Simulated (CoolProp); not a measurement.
The fluid at 293.15 K and 0.0545 MPa is throttled through a valve to 0.00164 MPa with no heat exchange. The same conditions are run with several fluids, on thermodynamics alone (safety and materials aside).

The numbers come from the reference Helmholtz-energy equation of state of each fluid (n-perfluoropentane: Gao 2022; CF3OCH3 (HFE-143m): Akasaka 2012; hydrogen sulfide: Lemmon 2006; R1234ze(Z): Akasaka 2019; R13: Platzer 1990) in CoolProp. The equations of Platzer and Polt are older, rougher fits.

Rank n-perfluoropentane, CF3OCH3 (HFE-143m), hydrogen sulfide, R1234ze(Z), R13 by temperature change (K), highest first.

R13 (-0.6), hydrogen sulfide (-0.9), n-perfluoropentane (-1.1), CF3OCH3 (HFE-143m) (-1.4), R1234ze(Z) (-2.2)

| fluid | final density (kg/m³) |
|---|---|
| n-perfluoropentane | 0.195 |
| CF3OCH3 (HFE-143m) | 0.0677 |
| hydrogen sulfide | 0.0230 |
| R1234ze(Z) | 0.0774 |
| R13 | 0.0704 |
